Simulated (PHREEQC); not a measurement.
Consider water at 20 °C with 8.9e-05 mol/kgw CaSO4, 0.0086 mol/kgw CO2 and 0.0001 mol/kgw H4SiO4. Closed to the air; pH follows from the charge balance.

Equilibrium calculation in PHREEQC: ion-association model, phreeqc.dat.

### Question
Give the saturation index SI = log(IAP/K) of Chalcedony (SiO2), Quartz (SiO2), SiO2(a) (SiO2), Gypsum (CaSO4:2H2O), before anything precipitates. Which could form?

### Answer
Chalcedony -0.39; Quartz +0.06; SiO2(a) -1.25; Gypsum -3.61. Supersaturated: Quartz. (pH 4.23.)

A positive SI says that a solid can form, not how fast.
